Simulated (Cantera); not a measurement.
Input: 1 mol CH2F2, 0.015 mol CH4, held at 2100 K and 7.50 Torr.

These are equilibrium values from Cantera (NASA tables, ideal gas, pure condensed phases), not measurements of a reactor. Candidate condensed phases: C, C6H6, C7H8, C8H18; 95 gas species. The numbers say what is thermodynamically allowed, not how fast it happens.

Base state: HF 0.983, H2 0.0130, H 0.00356, F 0.000162, C2H2 (acetylene) 1.88e-5 (mole fractions); condensed: C(graphite).

Task: What changes in the equilibrium state with this change: CH2F2 replaced by CHF3?

Result: 
```csv
species,before,after
HF,0.983,0.616
CF4,<1e-9,0.207
CF2,8.24e-7,0.111
H2,0.0130,3.78e-8
F,0.000162,0.0597
CF3,<1e-9,0.00536
C2H2 (acetylene),1.88e-5,<1e-9
"C(graphite), mol",1.01,0.457
```
Gases not in the tables: C2F6 and larger saturated fluorocarbons.

Task: What changes in the equilibrium state with this change: 0.7 mol HCl added?

Result: 
```csv
species,before,after
HF,0.983,0.719
HCl,0,0.219
Cl,0,0.0322
H2,0.0130,0.0245
C2H2 (acetylene),1.88e-5,3.53e-5
F,0.000162,8.67e-5
"C(graphite), mol",1.01,1.01
```
